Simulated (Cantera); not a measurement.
Input (Python, Cantera):

```python
import numpy as np
import cantera as ct

gas = ct.Solution("gri30.yaml")
gas.TPX = 725, 2000000, {'C2H6': 1, 'O2': 3.18, 'N2': 12}
inlet = ct.Reservoir(gas, clone=True)
gas.equilibrate("HP")  # start burning
reactor = ct.IdealGasConstPressureReactor(gas, energy="on", clone=False)
exhaust = ct.Reservoir(gas, clone=True)
tau = [0.37, 0.12, 0.038, 0.012, 0.0039, 0.0013, 0.0004, 0.00013, 4.2e-05][0]
for a, b in ((inlet, reactor), (reactor, exhaust)):
    ct.MassFlowController(a, b, mdot=lambda t: reactor.mass / tau)
net = ct.ReactorNet([reactor])
show = ['C2H6', 'O2', 'OH', 'HCN', 'H2O2', 'C2H', 'H']

rows = []
print(f"{'tau/s':>10s}{'T/K':>9s}" + "".join(f"{s:>11s}" for s in show))
for tau in [0.37, 0.12, 0.038, 0.012, 0.0039, 0.0013, 0.0004, 0.00013, 4.2e-05]:
    net.initial_time = 0.0
    net.advance(30 * tau)
    before = gas.X
    net.advance(40 * tau)
    drift = np.max(np.abs(gas.X - before) / (gas.X + 1e-9))
    rows.append([gas.T, *gas[show].X, drift])
    print(f"{tau:10.3e}{gas.T:9.1f}" + "".join(f"{x:11.3e}" for x in gas[show].X))
```

It prints:

```
     tau/s      T/K       C2H6         O2         OH        HCN       H2O2        C2H          H
 3.700e-01   2556.2  2.801e-09  8.685e-04  2.648e-03  3.337e-08  1.720e-07  2.078e-10  7.144e-04
 1.200e-01   2556.1  8.630e-09  8.766e-04  2.656e-03  8.828e-08  1.730e-07  6.398e-10  7.167e-04
 3.800e-02   2555.8  2.719e-08  9.018e-04  2.679e-03  2.561e-07  1.762e-07  2.012e-09  7.239e-04
 1.200e-02   2554.7  8.560e-08  9.781e-04  2.748e-03  7.252e-07  1.858e-07  6.294e-09  7.455e-04
 3.900e-03   2551.5  2.597e-07  1.184e-03  2.924e-03  1.782e-06  2.111e-07  1.876e-08  8.034e-04
 1.300e-03   2543.0  7.594e-07  1.664e-03  3.292e-03  3.620e-06  2.684e-07  5.255e-08  9.361e-04
 4.000e-04   2522.9  2.365e-06  2.749e-03  3.977e-03  6.507e-06  3.903e-07  1.480e-07  1.227e-03
 1.300e-04   2488.4  6.893e-06  4.641e-03  4.877e-03  1.009e-05  5.870e-07  3.616e-07  1.721e-03
 4.200e-05   2434.3  2.023e-05  7.792e-03  5.811e-03  1.468e-05  8.915e-07  7.970e-07  2.480e-03
```

Computed with Cantera and GRI-Mech 3.0 (53 species, 325 reactions). The pressure lies above the range GRI-Mech 3.0 was tuned for (to about 10 atm).
